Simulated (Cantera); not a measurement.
A Cantera script and its output.

```python
import numpy as np
import cantera as ct

gas = ct.Solution("gri30.yaml")
gas.TPX = 1800, 101325, {'C2H4': 1, 'O2': 1.25, 'N2': 5, 'H2': 0.0075}
reactor = ct.IdealGasReactor(gas, energy="on", clone=False)
net = ct.ReactorNet([reactor])
net.rtol, net.atol = 1e-08, 1e-16
show = ['C2H4', 'O2', 'CH3', 'OH', 'CO']
times = np.geomspace(4e-06, 0.5, 12)

steps = ct.SolutionArray(gas, extra=["t"])
rows = []
print(f"{'t/s':>10s}{'T/K':>9s}{'P/Pa':>11s}" + "".join(f"{s:>11s}" for s in show))
for t in times:
    while net.time < t:
        t_next = net.step()
        steps.append(gas.state, t=t_next)
    rows.append([np.interp(t, steps.t, y) for y in (steps.T, steps.P, *steps(*show).X.T)])
    print(f"{t:10.3e}{rows[-1][0]:9.1f}{rows[-1][1]:11.4g}" + "".join(f"{x:11.3e}" for x in rows[-1][2:]))
rate = np.gradient(steps.T, steps.t)
print("integrator steps:", len(steps.t))
if steps.T.max() > steps.T[0] + 200:
    print(f"time of steepest temperature rise: {steps.t[rate.argmax()]:.4e} s")
gas.TPX = 1800, 101325, {'C2H4': 1, 'O2': 1.25, 'N2': 5, 'H2': 0.0075}
gas.equilibrate("UV")
print(f"equilibrium (UV): T = {gas.T:.1f} K  " + "  ".join(f"{s} {gas[s].X[0]:.3e}" for s in show))
```

It prints:

```
       t/s      T/K       P/Pa       C2H4         O2        CH3         OH         CO
 4.000e-06   1798.6  1.013e+05  1.370e-01  1.719e-01  7.738e-05  9.261e-06  1.146e-04
 1.163e-05   2996.4  2.008e+05  1.484e-04  1.217e-02  3.888e-03  4.878e-03  1.579e-01
 3.379e-05   3164.7  2.244e+05  7.451e-09  2.804e-05  1.913e-05  2.707e-03  2.104e-01
 9.820e-05   3042.1  2.177e+05  2.483e-16  6.276e-05  4.175e-10  3.716e-03  2.094e-01
 2.854e-04   3015.8  2.162e+05  1.027e-16  7.515e-05  2.328e-10  3.985e-03  2.089e-01
 8.295e-04   3016.3  2.162e+05  1.004e-16  7.584e-05  2.290e-10  4.003e-03  2.088e-01
 2.411e-03   3016.3  2.162e+05  1.003e-16  7.585e-05  2.290e-10  4.003e-03  2.088e-01
 7.007e-03   3016.3  2.162e+05  1.003e-16  7.585e-05  2.290e-10  4.003e-03  2.088e-01
 2.037e-02   3016.3  2.162e+05  1.003e-16  7.585e-05  2.290e-10  4.003e-03  2.088e-01
 5.919e-02   3016.3  2.162e+05  1.003e-16  7.585e-05  2.290e-10  4.003e-03  2.088e-01
 1.720e-01   3016.3  2.162e+05  1.003e-16  7.585e-05  2.290e-10  4.003e-03  2.088e-01
 5.000e-01   3016.3  2.162e+05  1.003e-16  7.585e-05  2.290e-10  4.003e-03  2.088e-01
integrator steps: 1548
time of steepest temperature rise: 1.0837e-05 s
equilibrium (UV): T = 3016.3 K  C2H4 1.053e-16  O2 7.585e-05  CH3 2.482e-10  OH 4.003e-03  CO 2.088e-01
```

Cantera simulation using GRI-Mech 3.0 (53 species, 325 reactions); the numbers are that mechanism's predictions, not measurements. GRI-Mech 3.0 was tuned for natural gas; its chemistry of ethylene as a main component is partial and can be far from experiment. Above 3000 K some thermodynamic fits are extrapolated.
